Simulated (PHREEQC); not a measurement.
Synthetic water in mg/L, 20 °C, pH 3.62, pe 12.3: Na 70.1; K 0.0143; Ca 48.7; Mg 2.38; Cl 59.8; S(6) as SO4 418; Al 24; Si as SiO2 4.29; Sr 3.01; Fe(3) 43.8; Cd 20.3.

Na is adjusted to close the charge balance.
Valence states are taken as typed.

Model: ion-association model, phreeqc.dat, run in PHREEQC.

Question: Give the saturation index SI = log(IAP/K) of Hematite (Fe2O3), Goethite (FeOOH), Gypsum (CaSO4:2H2O), Al(OH)3(a) (Al(OH)3), Quartz (SiO2), Celestite (SrSO4), before anything precipitates. Which could form?

Answer: Hematite +15.28; Goethite +6.65; Gypsum -1.32; Al(OH)3(a) -4.30; Quartz -0.09; Celestite -0.82. Supersaturated: Hematite, Goethite. (pH 3.62.)

A positive SI says that a solid can form, not how fast.
